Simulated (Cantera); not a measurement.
Si + N₂O + H₂ (thermal oxidation and active oxidation of silicon)

Input: 1 mol Si, 4.3 mol N₂O, 610 mol H₂.

These are equilibrium values from Cantera (NASA tables, ideal gas, pure condensed phases), not measurements of a reactor. Candidate condensed phases: H₂O, Si, SiO₂, Si₂N₂O, Si₃N₄; 35 gas species. The tables hold silica as quartz up to 1696 K and as liquid above; real silica turns to tridymite and cristobalite and melts near 1996 K. Equilibrium is a limit: real reactors are often held back by kinetics, nucleation or transport.

Map the stable condensed phases over T = 677, 752, 827, 902, 977, 1052, 1127, 1202, 1277, 1352, 1427, 1502, 1577, 1652 °C and P in Pa = 0.10, 1.5, 22, 320, 4600, 68000, 1000000.


```
T in °C \ P in Pa
            0.10     1.5      22     320    4600   68000 1000000
   1652        A       A       A       A       A       A       B
   1577        A       A       A       A       A       B       B
   1502        A       A       A       A       A       B       B
   1427        A       A       A       A       B       B       B
   1352        A       A       A       A       B       B       B
   1277        A       A       A       B       B       B       B
   1202        A       A       B       B       B       B       B
   1127        A       B       B       B       B       B       B
   1052        B       B       B       B       B       B       B
    977        B       B       B       B       B       B       B
    902        B       B       B       B       B       B       B
    827        B       B       B       B       B       B       B
    752        B       B       B       B       B       B       B
    677        B       B       B       B       B       B       B
```
A: gas only; B: SiO₂.
